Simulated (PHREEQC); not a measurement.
A solution holds 33 mmol/kgw Pb(NO3)2, 14 mmol/kgw CuCl2, 95 mmol/kgw HCl and 130 mmol/kgw Na2SO4, at 5 °C. Closed to the air; pH follows from the charge balance.

All values are PHREEQC results (ion-association model, wateq4f.dat), not measurements.

The pH is 1.40, the ionic strength is 0.410 mol/kgw and the activity of water is 0.989. The total alkalinity is -95.0 meq/kg.

```json
[
 {"species": "Na+", "molality": "0.247", "activity": "0.178", "log γ": "-0.142"},
 {"species": "Cl-", "molality": "0.115", "activity": "0.0768", "log γ": "-0.177"},
 {"species": "NO3-", "molality": "0.0641", "activity": "0.0409", "log γ": "-0.195"},
 {"species": "H+", "molality": "0.0515", "activity": "0.0400", "log γ": "-0.110"},
 {"species": "SO4-2", "molality": "0.0495", "activity": "0.0114", "log γ": "-0.637"},
 {"species": "HSO4-", "molality": "0.0435", "activity": "0.0299", "log γ": "-0.163"},
 {"species": "PbSO4", "molality": "0.0137", "activity": "0.0150", "log γ": "0.041"}
]
```

Precipitation was switched off in this run. Examples of supersaturated solids here: Anglesite, Cotunnite. Others may be too. At this temperature some constants are extrapolated from 25 °C, and those without enthalpy data are left unchanged.
